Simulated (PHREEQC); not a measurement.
PHREEQC input (Pitzer model, pitzer.dat):

```
SOLUTION 1
  temp 80
  units mol/kgw
  pH 7 charge
  Cl 0.0025
  S(6) 0.0298
  Li 0.0176
  Na 0.042
END
```

Output:

```
Initial solution 1.

-----------------------------Solution composition------------------------------

	Elements           Molality       Moles

	Cl                2.500e-03   2.500e-03
	Li                1.760e-02   1.760e-02
	Na                4.200e-02   4.200e-02
	S(6)              2.980e-02   2.980e-02

----------------------------Description of solution----------------------------

                                       pH  =   3.477      Charge balance
                                       pe  =   4.000
    Specific Conductance (µS/cm,  80°C)  = 14348
                        Density (g/cm³)  =   0.97519
                               Volume (L)  =   1.02958
                        Activity of water  =   0.999
                 Ionic strength (mol/kgw)  =   8.784e-02
                       Mass of water (kg)  =   1.000e+00
                 Total alkalinity (eq/kg)  =  -2.500e-03
                       Temperature (°C)  =  80.00
                  Electrical balance (eq)  =  -1.181e-12
 Percent error, 100*(Cat-|An|)/(Cat+|An|)  =  -0.00
                               Iterations  =  14
                         Gamma iterations  =   3
                      Osmotic coefficient  =   0.84767
                         Density of water  =   0.97179
                                  Total H  = 1.110149e+02
                                  Total O  = 5.562542e+01

----------------------------Distribution of species----------------------------

                                                    MacInnes  MacInnes
                                MacInnes       Log       Log       Log    mole V
   Species          Molality    Activity  Molality  Activity     Gamma  cm³/mol

   H+              4.700e-04   3.333e-04    -3.328    -3.477    -0.149      0.00
   OH-             1.031e-09   7.723e-10    -8.987    -9.112    -0.125     -4.14
   H2O             5.551e+01   9.986e-01     1.744    -0.001     0.000     18.54
Cl            2.500e-03
   Cl-             2.500e-03   1.898e-03    -2.602    -2.722    -0.120     17.76
Li            1.760e-02
   Li+             1.760e-02   1.316e-02    -1.754    -1.881    -0.126     -2.21
Na            4.200e-02
   Na+             4.200e-02   3.118e-02    -1.377    -1.506    -0.129      0.43
S(6)          2.980e-02
   SO4-2           2.777e-02   9.163e-03    -1.556    -2.038    -0.482     15.82
   HSO4-           2.030e-03   1.519e-03    -2.693    -2.818    -0.126     41.68

------------------------------Saturation indices-------------------------------

  Phase               SI** log IAP   log K(353 K,   1 atm)

  H2O(g)           -0.33     -0.00    0.33  H2O
  Halite           -5.84     -4.23    1.61  NaCl
  Mirabilite       -5.26     -5.06    0.21  Na2SO4:10H2O
  Thenardite       -4.46     -5.05   -0.59  Na2SO4

**For a gas, SI = log10(fugacity). Fugacity = pressure * phi / 1 atm.
  For ideal gases, phi = 1.
```

This is a speciation only: nothing precipitates in the calculation. At this temperature some constants are extrapolated from 25 °C, and those without enthalpy data are left unchanged. Rows of some solids may be left out of the saturation table. The pe isn't typed and stays at its default of 4, so the indices of metals, sulfur and redox gases mean little. Solids whose constants lack an enthalpy keep their 25 °C log K in the table.
